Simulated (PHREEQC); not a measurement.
0.18 g of hydrous ferric oxide (600 m²/g; 0.2 weak and 0.005 strong sites per Fe, Dzombak-Morel constants, diffuse double layer) in 1 kg of water with 0.01 mol/kgw of an inert sodium salt, at 25 °C; the pH is set by adding NaOH or the inert anion's acid. Oxygen is held at 0.21 atm. The system is closed to CO2. Precipitation was switched off in this run.

Base run: PHREEQC, ion-association model, wateq4f.dat. Each further column changes one thing. The table gives surface charge σ (C/m²).

```csv
pH,base,background salt from 0.01 to 0.001 mol/kgw,oxide from 0.18 to 0.9 g/kgw,0.00042 mol/kgw NaAsO2 added
3,0.325,?,0.327,?
3.75,0.246,0.145,0.249,?
4.5,0.160,0.079,0.162,0.066
4.88,0.124,0.057,0.125,?
5.62,0.069,0.028,0.070,0.032
6.38,0.034,0.012,0.034,0.018
7.12,0.015,0.005,0.015,?
7.5,0.008,?,0.008,0.005
8.25,-0.002,-0.001,-0.002,-0.001
9,-0.013,?,-0.013,-0.009
```

Some entries are withheld; supply them.


- 3, background salt from 0.01 to 0.001 mol/kgw: 0.255
- 3, 0.00042 mol/kgw NaAsO2 added: 0.154
- 3.75, 0.00042 mol/kgw NaAsO2 added: 0.102
- 4.88, 0.00042 mol/kgw NaAsO2 added: 0.053
- 7.12, 0.00042 mol/kgw NaAsO2 added: 0.009
- 7.5, background salt from 0.01 to 0.001 mol/kgw: 0.003
- 9, background salt from 0.01 to 0.001 mol/kgw: -0.004

The oxide is taken as insoluble; below pH 4 it would dissolve.
